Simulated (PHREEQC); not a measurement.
A solution holds 0.0031 mol HNO3 and 0.057 mol AlCl3 per kg of water, at 80 °C. Closed to the air; pH follows from the charge balance.

The numbers come from PHREEQC with the ion-association model, phreeqc.dat.

Q: Give the saturation index SI = log(IAP/K) of Al(OH)3(a) (Al(OH)3), Gibbsite (Al(OH)3), before anything precipitates. Which could form?

A: Al(OH)3(a) -2.75; Gibbsite -0.48. All of them are undersaturated. (pH 2.46.)

Away from 25 °C the constants follow the database's enthalpies or fits; those with neither stay at their 25 °C values.

A positive SI says that a solid can form, not how fast.
